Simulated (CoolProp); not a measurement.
A single-stage vapour-compression cycle with the fluid: evaporating at 245.15 K (dew point), condensing at 292.15 K (bubble point), superheat 0 K, subcooling 5 K, compressor efficiency 0.75, no pressure losses. The same conditions are run with several fluids, on thermodynamics alone (safety and materials aside).

Values from CoolProp's reference Helmholtz-energy equation of state of each fluid (hydrogen chloride: Thol 2018; R1234yf: Lemmon 2022; CH2F2 (R32): Tillner-Roth 1997; R404A: Lemmon 2003; hydrogen sulfide: Lemmon 2006; R227EA: Lemmon 2016). Blends and air are pseudo-pure fits.

**Question.** Rank hydrogen chloride, R1234yf, CH2F2 (R32), R404A, hydrogen sulfide, R227EA by cooling COP, highest first.

**Answer.** hydrogen sulfide (3.25), CH2F2 (R32) (3.22), R1234yf (3.20), R227EA (3.11), R404A (3.09), hydrogen chloride (2.94)

```csv
fluid,pressure ratio,discharge temperature (K),refrigerating effect (kJ/kg),volumetric capacity (kJ/m³)
hydrogen chloride,3.59,373.7,286,6900
R1234yf,5.32,300.7,126,800
CH2F2 (R32),4.83,357.8,282,2330
R404A,4.86,309.1,131,1490
hydrogen sulfide,4.23,380.0,418,3050
R227EA,6.34,292.1,90.4,464
```

The compression ends wet for: R227EA.
